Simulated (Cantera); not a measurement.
Mixture: C2H4 : O2 : N2 = 1 : 3.9 : 14.6 (molar parts), equivalence ratio 0.77, at 500000 Pa, adiabatic and at constant pressure. Ignition delay is the time to a rise of 400 K.

Computed with Cantera and GRI-Mech 3.0 (53 species, 325 reactions). GRI-Mech 3.0 was tuned for natural gas; its chemistry of ethylene as a main component is partial and can be far from experiment.

Problem. What does this change do: pressure from 500000 Pa to 140000 Pa?

Solution. 
```tsv
quantity	before	after
delay at 1073 K	23.2 ms	16.5 ms
delay at 1148 K	2.85 ms	1.65 ms
delay at 1223 K	0.408 ms	0.249 ms
delay at 1298 K	76.0 µs	90.9 µs
delay at 1373 K	24.5 µs	50.6 µs
delay at 1448 K	12.8 µs	33.2 µs
delay at 1523 K	8.18 µs	23.6 µs
apparent activation energy between 1373 and 1523 K	130 kJ/mol	88 kJ/mol
```
